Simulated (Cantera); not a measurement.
Premixed flame

A freely propagating, adiabatic, planar premixed flame of C2H4 : O2 : N2 = 1 : 3.16 : 11.9 (molar parts), unburnt at 375 K and 8.40 bar; mixture-averaged transport, grid criteria slope 0.08 and curve 0.16, no radiation.

Cantera simulation using GRI-Mech 3.0 (53 species, 325 reactions); the numbers are that mechanism's predictions, not measurements. GRI-Mech 3.0 was tuned for natural gas; its chemistry of ethylene as a main component is partial and can be far from experiment. Burning velocities carry a grid error of a few per cent, more on coarse grids.

```csv
z (mm),T (K),u (m/s),x C2H4,x O2,x CH4,x NO2,x NO,x CO
-0.127,375,0.680,0.0622,0.197,1.34e-7,<1e-8,<1e-8,2.91e-6
-0.0847,376,0.683,0.0622,0.196,1.77e-6,<1e-8,<1e-8,4.30e-5
-0.0636,380,0.689,0.0621,0.196,6.14e-6,<1e-8,<1e-8,0.000158
-0.0424,408,0.743,0.0615,0.194,4.06e-5,6.28e-8,1.02e-8,0.00118
-0.0212,734,1.35,0.0514,0.167,0.000423,7.30e-7,4.89e-7,0.0151
-0.0106,1194,2.23,0.0311,0.127,0.000988,4.97e-7,2.78e-6,0.0382
0,1655,3.13,0.00853,0.0813,0.00102,8.02e-8,7.05e-6,0.0621
0.0106,1909,3.61,0.000754,0.0528,0.000302,2.79e-8,1.37e-5,0.0659
0.0212,2021,3.81,2.60e-5,0.0396,3.54e-5,3.36e-8,2.11e-5,0.0558
0.0424,2138,3.99,2.19e-8,0.0295,2.39e-7,4.54e-8,3.22e-5,0.0391
0.0847,2255,4.17,<1e-8,0.0229,<1e-8,6.02e-8,4.80e-5,0.0268
0.169,2347,4.32,<1e-8,0.0185,<1e-8,7.82e-8,7.12e-5,0.0190
0.339,2406,4.41,<1e-8,0.0155,<1e-8,9.33e-8,0.000105,0.0135
```
x: mole fraction of selected species; z is measured from the peak of heat release.

| Item | Result |
|---|---|
| laminar burning velocity | 67.9 cm/s |
| thermal thickness | 0.0424 mm |
| peak x(CH4) | 0.00117 |
| peak x(CO) | 0.0670 |
| grid points | 153 |
